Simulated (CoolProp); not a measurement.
The fluid at 293.15 K and 7.29 MPa is throttled through a valve to 1.29 MPa with no heat exchange. The same conditions are run with several fluids, on thermodynamics alone (safety and materials aside).

Values from CoolProp's reference Helmholtz-energy equation of state of each fluid (diethyl ether: Thol 2014; m-xylene: Zhou 2012; R1234ze(E): Thol 2016; R134a: Tillner-Roth 1994; cyclopropane: Polt 1992). The equations of Platzer and Polt are older, rougher fits.

| fluid | temperature change (K) | final density (kg/m³) |
|---|---|---|
| diethyl ether | +2.0 | 713 |
| m-xylene | +2.9 | 863 |
| R1234ze(E) | +1.0 | 1180 |
| R134a | +0.7 | 1230 |
| cyclopropane | +1.3 | 626 |
